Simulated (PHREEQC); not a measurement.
## Brackish or sea water: speciation

A made-up water analysis in mg/kgw, 25 °C, pH 8.19:

| constituent | mg/kgw |
|---|---|
| Na | 4180 |
| K | 168 |
| Ca | 197 |
| Mg | 206 |
| Cl | 6630 |
| S(6) as SO4 | 1140 |
| Alkalinity as HCO3 | 4.61 |
| Li | 0.172 |
| Br | 3.98 |

Valence states are taken as typed.

Equilibrium calculation in PHREEQC: Pitzer model, pitzer.dat.

Question: Give the saturation index SI = log(IAP/K) of Thenardite (Na2SO4), Arcanite (K2SO4), Epsomite (MgSO4:7H2O), Mirabilite (Na2SO4:10H2O), Sylvite (KCl), before anything precipitates. Which could form?

Answer: Thenardite -4.09; Arcanite -5.80; Epsomite -3.44; Mirabilite -3.18; Sylvite -4.29. All of them are undersaturated. (pH 8.19.)
